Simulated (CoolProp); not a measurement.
A single-stage vapour-compression cycle with the fluid: evaporating at 228.15 K (dew point), condensing at 283.15 K (bubble point), superheat 10 K, subcooling 8 K, compressor efficiency 0.6, no pressure losses. The same conditions are run with several fluids, on thermodynamics alone (safety and materials aside).

The numbers come from the reference Helmholtz-energy equation of state of each fluid (R407C: Lemmon 2003; hydrogen chloride: Thol 2018; carbonyl sulfide: Lemmon 2006; n-perfluorobutane: Gao 2022; R410A: Lemmon 2003; CHF3 (R23): Penoncello 2003) in CoolProp. Blends and air are pseudo-pure fits.

| fluid | cooling COP | pressure ratio | discharge temperature (K) | refrigerating effect (kJ/kg) | volumetric capacity (kJ/m³) |
|---|---|---|---|---|---|
| R407C | 1.79 | 11.8 | 371.5 | 189 | 559 |
| hydrogen chloride | 1.83 | 5.23 | 457.7 | 318 | 4080 |
| carbonyl sulfide | 2.05 | 6.77 | 417.2 | 254 | 1020 |
| n-perfluorobutane | 1.86 | 13.5 | 285.4 | 67.9 | 98.1 |
| R410A | 2.02 | 7.85 | 370.7 | 208 | 1100 |
| CHF3 (R23) | 1.75 | 5.55 | 362.7 | 143 | 3310 |
